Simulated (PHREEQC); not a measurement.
Make-up at 40 °C: 37 mmol/kgw TMAH, 3.1 mmol/kgw NaAlO2 and 3.9 mmol/kgw Na2CO3. Closed to the air; pH follows from the charge balance.

Computed with PHREEQC (ion-association model, phreeqc.dat).

Q: Give the saturation index SI = log(IAP/K) of Al(OH)3(a) (Al(OH)3), Gibbsite (Al(OH)3), before anything precipitates. Which could form?

A: Al(OH)3(a) -3.29; Gibbsite -0.73. All of them are undersaturated. (pH 12.01.)

(CH3)4N+ isn't in the database: it is added as a free cation with an ion size of 4 Å. At this temperature some constants are extrapolated from 25 °C, and those without enthalpy data are left unchanged.
